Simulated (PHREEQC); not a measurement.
PHREEQC input (ion-association model, phreeqc.dat):

```
SOLUTION 1
  temp 90
  units mol/kgw
  pH 7 charge
  Br 0.0022
  Cl 0.549
  Al 0.023
  Mg 0.24
END
```

Output (species under 1e-12 mol/kgw left out):

```
Initial solution 1.

-----------------------------Solution composition------------------------------

	Elements           Molality       Moles

	Al                2.300e-02   2.300e-02
	Br                2.200e-03   2.200e-03
	Cl                5.490e-01   5.490e-01
	Mg                2.400e-01   2.400e-01

----------------------------Description of solution----------------------------

                                       pH  =   2.598      Charge balance
                                       pe  =   4.000
    Specific Conductance (µS/cm,  90°C)  = 105453
                        Density (g/cm³)  =   0.98694
                               Volume (L)  =   1.03970
                        Activity of water  =   0.986
                 Ionic strength (mol/kgw)  =   8.577e-01
                       Mass of water (kg)  =   1.000e+00
                 Total alkalinity (eq/kg)  =  -2.200e-03
                       Temperature (°C)  =  90.00
                  Electrical balance (eq)  =   2.917e-11
 Percent error, 100*(Cat-|An|)/(Cat+|An|)  =   0.00
                               Iterations  =  12
                                  Total H  = 1.110172e+02
                                  Total O  = 5.550751e+01

----------------------------Distribution of species----------------------------

                                               Log       Log       Log    mole V
   Species          Molality    Activity  Molality  Activity     Gamma  cm³/mol

   H+              3.490e-03   2.521e-03    -2.457    -2.598    -0.141      0.00
   OH-             2.788e-10   1.540e-10    -9.555    -9.812    -0.258     -2.66
   H2O             5.551e+01   9.861e-01     1.744    -0.006     0.000     18.66
Al            2.300e-02
   Al+3            2.176e-02   1.164e-03    -1.662    -2.934    -1.272    -44.05
   AlOH+2          1.199e-03   1.890e-04    -2.921    -3.723    -0.802    -28.82
   Al(OH)2+        4.546e-05   2.865e-05    -4.342    -4.543    -0.201     (0)
   Al(OH)3         2.937e-08   3.578e-08    -7.532    -7.446     0.086     (0)
   Al(OH)4-        2.668e-10   1.592e-10    -9.574    -9.798    -0.224     (0)
Br            2.200e-03
   Br-             2.200e-03   1.158e-03    -2.658    -2.936    -0.279     25.73
Cl            5.490e-01
   Cl-             5.490e-01   3.172e-01    -0.260    -0.499    -0.238     18.28
Mg            2.400e-01
   Mg+2            2.400e-01   5.735e-02    -0.620    -1.241    -0.622    -22.26
   MgOH+           1.519e-08   1.009e-08    -7.818    -7.996    -0.178     (0)

------------------------------Saturation indices-------------------------------

  Phase               SI** log IAP   log K(363 K,   1 atm)

  Al(OH)3(a)       -2.48      4.84    7.32  Al(OH)3
  Gibbsite         -0.28      4.84    5.12  Al(OH)3
  H2(g)           -13.46    -16.58   -3.12  H2
  H2O(g)           -0.17     -0.01    0.16  H2O
  O2(g)           -38.90    -42.01   -3.11  O2

**For a gas, SI = log10(fugacity). Fugacity = pressure * phi / 1 atm.
  For ideal gases, phi = 1.
```

Precipitation was switched off in this run. The ionic strength is past about 0.7 mol/kgw, beyond the range of this activity model, so the values are rough. At this temperature some constants are extrapolated from 25 °C, and those without enthalpy data are left unchanged. Rows of some solids may be left out of the saturation table. The pe isn't typed and stays at its default of 4, so the indices of metals, sulfur and redox gases mean little. Solids whose constants lack an enthalpy keep their 25 °C log K in the table.
